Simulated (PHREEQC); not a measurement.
Make-up at 25 °C: 0.0017 mol NaHCO3, 0.069 mol Na2HPO4 and 6.4e-05 mol KCl per kg of water. Closed to the air; pH follows from the charge balance.

Computed with PHREEQC (ion-association model, phreeqc.dat).

Precipitation was switched off in this run.

Task: Order these C species by the share of C that they hold, largest first: CO3-2, NaCO3-, CO2, HCO3-, NaHCO3.

Result: HCO3- (81 %), CO3-2 (8.7 %), NaCO3- (6.8 %), NaHCO3 (3.3 %), CO2 (0.14 %)

The pH is 8.98 and the ionic strength 0.199 mol/kgw. Complexes and solids missing from the database can't appear.
